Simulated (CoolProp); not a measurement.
A single-stage vapour-compression cycle with the fluid: evaporating at 315.15 K (dew point), condensing at 346.15 K (bubble point), superheat 0 K, subcooling 0 K, compressor efficiency 0.6, no pressure losses. The same conditions are run with several fluids, on thermodynamics alone (safety and materials aside).

The numbers come from the reference Helmholtz-energy equation of state of each fluid (fluoroethane (R161): Wu 2012; n-perfluoropentane: Gao 2022; R1234ze(Z): Akasaka 2019; neopentane: Lemmon 2006; R245fa: Akasaka 2015; R1224YDZ: Akasaka 2023) in CoolProp.

```
fluid                cooling COP  pressure ratio  discharge temperature (K)  refrigerating effect (kJ/kg)  volumetric capacity (kJ/m³)
-------------------  -----------  --------------  -------------------------  ----------------------------  ---------------------------
fluoroethane (R161)         4.66            1.99                      364.6                           227                         7700
n-perfluoropentane          4.43            2.51                      346.1                          52.1                          980
R1234ze(Z)                  5.20            2.35                      355.4                           152                         2280
neopentane                  4.97            2.20                      346.1                           210                         1820
R245fa                      5.13            2.47                      350.5                           137                         2050
R1224YDZ                    5.11            2.38                      349.4                           118                         1900
```

The compression ends wet for: n-perfluoropentane; neopentane.
